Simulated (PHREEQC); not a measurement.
Part of a PHREEQC output (ion-association model, phreeqc.dat) (species under 1e-09 mol/kgw left out):

```
Initial solution 1.

-----------------------------Solution composition------------------------------

	Elements           Molality       Moles

	F                 1.638e-03   1.638e-03
	K                 3.800e-05   3.800e-05
	Si                2.000e-04   2.000e-04

----------------------------Description of solution----------------------------

                                       pH  =   3.179      Charge balance
                                       pe  =   4.000
    Specific Conductance (µS/cm,  40°C)  = 374
                        Density (g/cm³)  =   0.99224
                               Volume (L)  =   1.00787
                        Activity of water  =   1.000
                 Ionic strength (mol/kgw)  =   7.224e-04
                       Mass of water (kg)  =   1.000e+00
                 Total alkalinity (eq/kg)  =  -1.600e-03
                       Temperature (°C)  =  40.00
                  Electrical balance (eq)  =  -4.063e-16
 Percent error, 100*(Cat-|An|)/(Cat+|An|)  =  -0.00
                               Iterations  =   9
                                  Total H  = 1.110148e+02
                                  Total O  = 5.550701e+01

----------------------------Distribution of species----------------------------

                                               Log       Log       Log    mole V
   Species          Molality    Activity  Molality  Activity     Gamma  cm³/mol

   H+              6.824e-04   6.623e-04    -3.166    -3.179    -0.013      0.00
   H2O             5.551e+01   1.000e+00     1.744    -0.000     0.000     18.16
F             1.638e-03
   HF              9.071e-04   9.073e-04    -3.042    -3.042     0.000     13.06
   F-              7.139e-04   6.918e-04    -3.146    -3.160    -0.014     -1.34
   HF2-            2.718e-06   2.635e-06    -5.566    -5.579    -0.014     22.51
   SiF6-2          1.923e-06   1.698e-06    -5.716    -5.770    -0.054     43.07
K             3.800e-05
   K+              3.800e-05   3.682e-05    -4.420    -4.434    -0.014      9.39
Si            2.000e-04
   H4SiO4          1.981e-04   1.981e-04    -3.703    -3.703     0.000     51.03
   SiF6-2          1.923e-06   1.698e-06    -5.716    -5.770    -0.054     43.07

------------------------------Saturation indices-------------------------------

  Phase               SI** log IAP   log K(313 K,   1 atm)

  Chalcedony       -0.32     -3.70   -3.39  SiO2
  H2(g)           -14.44    -17.57   -3.13  H2
  H2O(g)           -1.14     -0.00    1.14  H2O
  O2(g)           -49.65    -52.63   -2.98  O2
  Quartz            0.07     -3.70   -3.77  SiO2
  SiO2(a)          -1.11     -3.70   -2.59  SiO2

**For a gas, SI = log10(fugacity). Fugacity = pressure * phi / 1 atm.
  For ideal gases, phi = 1.
```

**Question.** What share of the F does its main species hold, and what mean charge does dissolved F carry?

**Answer.** HF holds 55 % of the F; over all its species the charge per F is -0.44.

No solid was allowed to form. Saturation is exceeded, for instance for Quartz (slow to form); the values hold only as long as no solid forms. Complexes and solids missing from the database can't appear. Away from 25 °C the constants follow the database's enthalpies or fits; those with neither stay at their 25 °C values. SiF6-2 is the database's only silicon fluoride. Rows of some solids may be left out of the saturation table. The pe isn't typed and stays at its default of 4, so the indices of metals, sulfur and redox gases mean little. Solids whose constants lack an enthalpy keep their 25 °C log K in the table.
